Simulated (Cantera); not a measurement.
Standard-state values (1 bar) from the NASA 1993 polynomials, evaluated with Cantera. Values are per mole of reaction as written; species without (g) are pure solids or liquids, kept so even where they would boil at 1 bar. VO: taken at fixed stoichiometry.

Task: Between 1798 and 2173 K, where is each reaction favourable under standard conditions?
- VO₂(g) + 2 N(g) ⇌ VO + N₂O(g)

Result: 
- VO₂(g) + 2 N(g) ⇌ VO + N₂O(g): ΔG° is -516 kJ at 1798 K and -412 kJ at 2173 K; it stays negative (K > 1). ΔH° is -968 kJ and ΔS° -256 J/K at 2173 K.
